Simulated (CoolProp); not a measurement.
A single-stage vapour-compression cycle with R1234yf: evaporating at 229.15 K (dew point), condensing at 290.15 K (bubble point), superheat 10 K, subcooling 5 K, compressor efficiency 0.7, no pressure losses. Each further row changes one setting.

Values from CoolProp's reference Helmholtz-energy equation of state, Lemmon 2022.

```
case                              cooling COP  pressure ratio  discharge temperature (K)  refrigerating effect (kJ/kg)  volumetric capacity (kJ/m³)
--------------------------------  -----------  --------------  -------------------------  ----------------------------  ---------------------------
as stated                                2.03            10.6                      319.5                           126                          377
evaporating temperature 234.15 K         2.32             ___                      316.8                           ___                          488
condensing temperature 285.15 K           ___            9.14                      314.1                           132                          397
subcooling 10 K                          2.13            10.6                      319.5                           132                          397
superheat 20 K                           2.06            10.6                        ___                           ___                          ___
compressor efficiency 0.6                1.74            10.6                        ___                           126                          377
```

Task: What belongs in the gaps?

Result: 
- evaporating temperature 234.15 K, pressure ratio: 8.30
- evaporating temperature 234.15 K, refrigerating effect (kJ/kg): 129
- condensing temperature 285.15 K, cooling COP: 2.29
- superheat 20 K, discharge temperature (K): 330.3
- superheat 20 K, refrigerating effect (kJ/kg): 134
- superheat 20 K, volumetric capacity (kJ/m³): 383
- compressor efficiency 0.6, discharge temperature (K): 329.8
